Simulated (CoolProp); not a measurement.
A single-stage vapour-compression cycle with the fluid: evaporating at 286.15 K (dew point), condensing at 327.15 K (bubble point), superheat 2 K, subcooling 0 K, compressor efficiency 0.65, no pressure losses. The same conditions are run with several fluids, on thermodynamics alone (safety and materials aside).

The numbers come from the reference Helmholtz-energy equation of state of each fluid (CH2F2 (R32): Tillner-Roth 1997; R1234ze(Z): Akasaka 2019; isopentane: Lemmon 2006; chloromethane (R40): Thol 2014; n-hexane: Thol 2019; C3F8 (R218): Lemmon 2006) in CoolProp.

```tsv
fluid	cooling COP	pressure ratio	discharge temperature (K)	refrigerating effect (kJ/kg)	volumetric capacity (kJ/m³)
CH2F2 (R32)	3.30	…	374.2	213	6940
R1234ze(Z)	3.82	3.81	…	162	933
isopentane	3.78	3.92	332.5	…	…
chloromethane (R40)	3.85	3.09	389.9	…	…
n-hexane	3.85	5.34	332.7	…	120
C3F8 (R218)	2.29	2.87	327.2	34.6	2040
```

### Question
Some entries are withheld; supply them.

### Answer

- CH2F2 (R32), pressure ratio: 2.85
- R1234ze(Z), discharge temperature (K): 344.2
- isopentane, refrigerating effect (kJ/kg): 262
- isopentane, volumetric capacity (kJ/m³): 479
- chloromethane (R40), refrigerating effect (kJ/kg): 322
- chloromethane (R40), volumetric capacity (kJ/m³): 2970
- n-hexane, refrigerating effect (kJ/kg): 283

The compression ends wet for: C3F8 (R218).
